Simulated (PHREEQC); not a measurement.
Predominance of Zn at 25 °C: total Zn 3e-05 mol/kgw, in an inert sodium salt; pH is set by adding NaOH or an inert acid, and the ionic strength runs from 0.0012 to 0.42 mol/kgw over the map. No CO2 enters from the air. The second axis is log10 of total P in mol/kgw; Zn is present as Zn, under 0.21 atm of O2. Only these solids could form: Zincite(c), Zn3(PO4)2:4w.  Each point names the form that holds most of the Zn.

Computed with PHREEQC (ion-association model, wateq4f.dat).

```
log total P | pH from 2 to 12 in steps of 0.83
  -1.2 | A  A  A  A  A  A  C  C  C  B  B  B  B
 -1.62 | A  A  A  A  A  A  C  C  C  B  B  B  B
 -2.03 | A  A  A  A  A  A  C  C  C  B  B  B  B
 -2.45 | A  A  A  A  A  A  C  C  C  B  B  B  B
 -2.87 | A  A  A  A  A  A  A  C  C  B  B  B  B
 -3.28 | A  A  A  A  A  A  A  C  B  B  B  B  B
  -3.7 | A  A  A  A  A  A  A  C  B  B  B  B  B
 -4.12 | A  A  A  A  A  A  A  A  B  B  B  B  B
 -4.53 | A  A  A  A  A  A  A  A  B  B  B  B  B
 -4.95 | A  A  A  A  A  A  A  A  B  B  B  B  B
 -5.37 | A  A  A  A  A  A  A  A  B  B  B  B  B
 -5.78 | A  A  A  A  A  A  A  A  B  B  B  B  B
  -6.2 | A  A  A  A  A  A  A  A  B  B  B  B  B
```

Key: A = Zn+2, B = Zincite(c) (solid), C = Zn3(PO4)2:4w (solid).

Phases and species missing from the database can't appear, and slow reactions may keep a real system off this map. H3PO4, which wateq4f.dat lacks, is added to it with the constant of phreeqc.dat. The database has no phosphate complexes of Zn.
